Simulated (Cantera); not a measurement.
A Cantera script and what it prints.

```python
import numpy as np
import cantera as ct

gas_names = [...]  # 151 gases of nasa_gas.yaml made of C, H, N, O, Si
cond_names = """
    C(gr) C6H6(L) C7H8(L) C8H18(L),n-octa H2O(s) H2O(L) Si(cr) Si(L) SiC(b) SiO2(Lqz) SiO2(hqz) SiO2(L)
    Si2N2O(s) Si3N4(a)
""".split()


# ... load() reads the species with a 1 bar reference pressure and builds the phases ...
atoms = {
    'TEOS': {'Si': 1, 'C': 8, 'H': 20, 'O': 4},
    'N2O': {'N': 2, 'O': 1},
    'H2': {'H': 2},
}
top_T = {'C(gr)': 4500, 'SiC(b)': 3050, 'Si2N2O(s)': 2100, 'Si3N4(a)': 2400}  # K; cautious upper limits of use, not melting points


# ... equilibrate(T, P, feed) seeds the gas with the atoms and calls Mixture.equilibrate('TP', solver="vcs", rtol=1e-11, max_steps=5000) ...
results = []
feed = {'TEOS': 1, 'N2O': 0.71, 'H2': 17}  # mol
for P in [5, 21, 85, 350, 1400, 5900, 24000, 100000]:
    for T in [1475, 1525, 1575, 1625, 1675, 1725, 1775, 1825, 1875, 1925, 1975, 2025]:
        mix = equilibrate(T, P, feed)
        results.append((T, P, feed, dict(zip(mix.species_names, mix.species_moles))))

for T, P, feed, n in results:
    print(f"{T:7g} {P:10.4g}  " + (" + ".join(c for c in cond_names if n.get(c, 0) > 1e-12) or "gas only"))
```

Output:

```
   1475          5  C(gr) + SiC(b)
   1525          5  C(gr) + SiC(b)
   1575          5  C(gr) + SiC(b)
   1625          5  C(gr) + SiC(b)
   1675          5  C(gr) + SiC(b)
   1725          5  C(gr) + SiC(b)
   1775          5  C(gr) + SiC(b)
   1825          5  C(gr) + SiC(b)
   1875          5  C(gr) + SiC(b)
   1925          5  C(gr) + SiC(b)
   1975          5  C(gr)
   2025          5  C(gr)
   1475         21  C(gr) + SiC(b)
   1525         21  C(gr) + SiC(b)
   1575         21  C(gr) + SiC(b)
   1625         21  C(gr) + SiC(b)
   1675         21  C(gr) + SiC(b)
   1725         21  C(gr) + SiC(b)
   1775         21  C(gr) + SiC(b)
   1825         21  C(gr) + SiC(b)
   1875         21  C(gr) + SiC(b)
   1925         21  C(gr) + SiC(b)
   1975         21  C(gr) + SiC(b)
   2025         21  C(gr) + SiC(b)
   1475         85  C(gr) + SiC(b)
   1525         85  C(gr) + SiC(b)
   1575         85  C(gr) + SiC(b)
   1625         85  C(gr) + SiC(b)
   1675         85  C(gr) + SiC(b)
   1725         85  C(gr) + SiC(b)
   1775         85  C(gr) + SiC(b)
   1825         85  C(gr) + SiC(b)
   1875         85  C(gr) + SiC(b)
   1925         85  C(gr) + SiC(b)
   1975         85  C(gr) + SiC(b)
   2025         85  C(gr) + SiC(b)
   1475        350  C(gr) + SiC(b)
   1525        350  C(gr) + SiC(b)
   1575        350  C(gr) + SiC(b)
   1625        350  C(gr) + SiC(b)
   1675        350  C(gr) + SiC(b)
   1725        350  C(gr) + SiC(b)
   1775        350  C(gr) + SiC(b)
   1825        350  C(gr) + SiC(b)
   1875        350  C(gr) + SiC(b)
   1925        350  C(gr) + SiC(b)
   1975        350  C(gr) + SiC(b)
   2025        350  C(gr) + SiC(b)
   1475       1400  C(gr) + SiC(b)
   1525       1400  C(gr) + SiC(b)
   1575       1400  C(gr) + SiC(b)
   1625       1400  C(gr) + SiC(b)
   1675       1400  C(gr) + SiC(b)
   1725       1400  C(gr) + SiC(b)
   1775       1400  C(gr) + SiC(b)
   1825       1400  C(gr) + SiC(b)
   1875       1400  C(gr) + SiC(b)
   1925       1400  C(gr) + SiC(b)
   1975       1400  C(gr) + SiC(b)
   2025       1400  C(gr) + SiC(b)
   1475       5900  C(gr) + Si2N2O(s)
   1525       5900  C(gr) + SiC(b) + Si2N2O(s)
   1575       5900  C(gr) + SiC(b)
   1625       5900  C(gr) + SiC(b)
   1675       5900  C(gr) + SiC(b)
   1725       5900  C(gr) + SiC(b)
   1775       5900  C(gr) + SiC(b)
   1825       5900  C(gr) + SiC(b)
   1875       5900  C(gr) + SiC(b)
   1925       5900  C(gr) + SiC(b)
   1975       5900  C(gr) + SiC(b)
   2025       5900  C(gr) + SiC(b)
   1475    2.4e+04  C(gr) + Si2N2O(s)
   1525    2.4e+04  C(gr) + Si2N2O(s)
   1575    2.4e+04  C(gr) + Si2N2O(s)
   1625    2.4e+04  C(gr) + SiC(b) + Si2N2O(s)
   1675    2.4e+04  C(gr) + SiC(b)
   1725    2.4e+04  C(gr) + SiC(b)
   1775    2.4e+04  C(gr) + SiC(b)
   1825    2.4e+04  C(gr) + SiC(b)
   1875    2.4e+04  C(gr) + SiC(b)
   1925    2.4e+04  C(gr) + SiC(b)
   1975    2.4e+04  C(gr) + SiC(b)
   2025    2.4e+04  C(gr) + SiC(b)
   1475      1e+05  C(gr) + SiO2(hqz) + Si2N2O(s)
   1525      1e+05  C(gr) + SiO2(hqz) + Si2N2O(s)
   1575      1e+05  C(gr) + Si2N2O(s)
   1625      1e+05  C(gr) + Si2N2O(s)
   1675      1e+05  C(gr) + Si2N2O(s)
   1725      1e+05  C(gr) + SiC(b)
   1775      1e+05  C(gr) + SiC(b)
   1825      1e+05  C(gr) + SiC(b)
   1875      1e+05  C(gr) + SiC(b)
   1925      1e+05  C(gr) + SiC(b)
   1975      1e+05  C(gr) + SiC(b)
   2025      1e+05  C(gr) + SiC(b)
```

Cantera equilibrium calculation (NASA polynomials, part measured and part estimated; ideal gas, pure solids and liquids). The feed counts by its element totals alone. Mutual solubility and eutectic melting of coexisting phases are not modelled. The tables hold silica as quartz up to 1696 K and as liquid above; real silica turns to tridymite and cristobalite and melts near 1996 K.
